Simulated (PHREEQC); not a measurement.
Solution (20 °C): 0.0065 mol SrCl2, 0.0011 mol Na2SO4 and 0.031 mol MgSO4 per kg of water. Closed to the air; pH follows from the charge balance.

All values are PHREEQC results (ion-association model, phreeqc.dat), not measurements.

```tsv
quantity	before	after
ionic strength (mol/kgw)	0.0916	0.00140
Mg+2 (mol/kgw)	0.0194	0.000297
SO4-2 (mol/kgw)	0.0182	0.000305
MgSO4 (mol/kgw)	0.0116	1.34e-5
Sr+2 (mol/kgw)	0.00429	6.25e-5
SrSO4 (mol/kgw)	0.00221	2.52e-6
SI of Celestite (SrSO4)	+1.72	-1.23
SI of Halite (NaCl)	-6.34	-10.15
```

Question: Which change was made?
A. diluted 100-fold with water
B. Na2SO4 from 0.0011 to 0.00165 mol/kgw
C. temperature from 20 to 60 °C
D. MgSO4 replaced by MgCl2 at the same molality
E. diluted 5-fold with water

Answer: A, diluted 100-fold with water

This is a speciation only: nothing precipitates in the calculation. Some of these states are supersaturated (in Celestite, for instance).
